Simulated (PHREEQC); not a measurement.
A solution holds 0.0083 mol/kgw KH2PO4, 0.18 mol/kgw HF and 0.011 mol/kgw H3AsO4, at 25 °C. It is in equilibrium with CO2 at log p = -3.4 (atm). Otherwise closed; pH follows from the charge balance.

Equilibrium calculation in PHREEQC: ion-association model, wateq4f.dat.

This is a speciation only: nothing precipitates in the calculation.

Problem. What pH, ionic strength does the model give?

Solution. pH 2.01; ionic strength 0.0194 mol/kgw.

Problem. In which forms is F present?

Solution. HF 59 %, H2F2 33 %, F- 4.6 %, HF2- 3.8 % of the F.

wateq4f.dat counts part of the HF as a dimer, H2F2, which phreeqc.dat doesn't know; its constant is uncertain. H3PO4, which wateq4f.dat lacks, is added to it with the constant of phreeqc.dat.
